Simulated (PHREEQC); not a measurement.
Part of a PHREEQC output (ion-association model, wateq4f.dat) (species under 1e-09 mol/kgw left out):

```
Initial solution 1.

-----------------------------Solution composition------------------------------

	Elements           Molality       Moles

	As(5)             3.500e-03   3.500e-03
	Ca                6.200e-05   6.200e-05
	Cl                1.240e-04   1.240e-04
	Na                7.000e-03   7.000e-03
	S(6)              2.200e-04   2.200e-04

----------------------------Description of solution----------------------------

                                       pH  =   7.863      Charge balance
                                       pe  =   4.000
                        Activity of water  =   1.000
                 Ionic strength (mol/kgw)  =   1.045e-02
                       Mass of water (kg)  =   1.000e+00
                 Total alkalinity (eq/kg)  =   3.060e-03
                       Temperature (°C)  =  25.00
                  Electrical balance (eq)  =  -7.568e-12
 Percent error, 100*(Cat-|An|)/(Cat+|An|)  =  -0.00
                               Iterations  =   5
                                  Total H  = 1.110164e+02
                                  Total O  = 5.552110e+01

----------------------------Distribution of species----------------------------

                                               Log       Log       Log    mole V
   Species          Molality    Activity  Molality  Activity     Gamma  cm³/mol

   OH-             8.133e-07   7.304e-07    -6.090    -6.136    -0.047     (0)
   H+              1.503e-08   1.370e-08    -7.823    -7.863    -0.040      0.00
   H2O             5.551e+01   9.998e-01     1.744    -0.000     0.000     18.07
As(5)         3.500e-03
   HAsO4-2         3.058e-03   2.007e-03    -2.515    -2.697    -0.183     (0)
   H2AsO4-         4.416e-04   3.975e-04    -3.355    -3.401    -0.046     (0)
   AsO4-3          8.454e-07   3.279e-07    -6.073    -6.484    -0.411     (0)
   H3AsO4          1.084e-09   1.087e-09    -8.965    -8.964     0.001     (0)
Ca            6.200e-05
   Ca+2            6.086e-05   4.050e-05    -4.216    -4.393    -0.177     (0)
   CaSO4           1.142e-06   1.145e-06    -5.942    -5.941     0.001     (0)
Cl            1.240e-04
   Cl-             1.240e-04   1.114e-04    -3.907    -3.953    -0.047     (0)
Na            7.000e-03
   Na+             6.995e-03   6.304e-03    -2.155    -2.200    -0.045     (0)
   NaSO4-          4.954e-06   4.475e-06    -5.305    -5.349    -0.044     (0)
S(6)          2.200e-04
   SO4-2           2.139e-04   1.417e-04    -3.670    -3.849    -0.179     (0)
   NaSO4-          4.954e-06   4.475e-06    -5.305    -5.349    -0.044     (0)
   CaSO4           1.142e-06   1.145e-06    -5.942    -5.941     0.001     (0)

------------------------------Saturation indices-------------------------------

  Phase               SI** log IAP   log K(298 K,   1 atm)

  As2O5(cr)       -26.16    -17.93    8.23  As2O5
  Ca3(AsO4)2:4w    -7.24    -26.15  -18.91  Ca3(AsO4)2:4H2O
  Gypsum           -3.66     -8.24   -4.58  CaSO4:2H2O
  H2(g)           -23.73    -26.88   -3.15  H2
  H2O(g)           -1.51     -0.00    1.51  H2O
  Halite           -7.74     -6.15    1.58  NaCl
  Mirabilite       -7.14     -8.25   -1.11  Na2SO4:10H2O
  O2(g)           -35.74    -38.63   -2.89  O2
  Portlandite     -11.47     11.33   22.80  Ca(OH)2
  Thenardite       -8.07     -8.25   -0.18  Na2SO4

**For a gas, SI = log10(fugacity). Fugacity = pressure * phi / 1 atm.
  For ideal gases, phi = 1.
```

Question: What share of the Ca does its main species hold, and what mean charge does dissolved Ca carry?

Answer: Ca+2 holds 98 % of the Ca; over all its species the charge per Ca is 1.96.

Precipitation was switched off in this run. The database has no arsenate complexes of Ca. Rows of some solids may be left out of the saturation table. The pe isn't typed and stays at its default of 4, so the indices of metals, sulfur and redox gases mean little.
